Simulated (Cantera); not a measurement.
Cantera with NASA thermochemical tables; ideal gases at 1 bar, condensed phases pure. Values are per mole of reaction as written; species without (g) are pure solids or liquids, kept so even where they would boil at 1 bar.

Problem. Between 398 and 998 K, where is each reaction favourable under standard conditions?
- FeCl₃(g) ⇌ 3 Cl(g) + Fe
- 3 FeCl₂(g) ⇌ 2 FeCl₃ + Fe

Solution. 
- FeCl₃(g) ⇌ 3 Cl(g) + Fe: ΔG° is 546 kJ at 398 K and 430 kJ at 998 K; it stays positive (K < 1). ΔH° is 631 kJ and ΔS° 202 J/K at 998 K.
- 3 FeCl₂(g) ⇌ 2 FeCl₃ + Fe: ΔG° is -143 kJ at 398 K and 106 kJ at 998 K; it changes sign between 548 and 698 K. ΔH° is -219 kJ and ΔS° -325 J/K at 998 K.
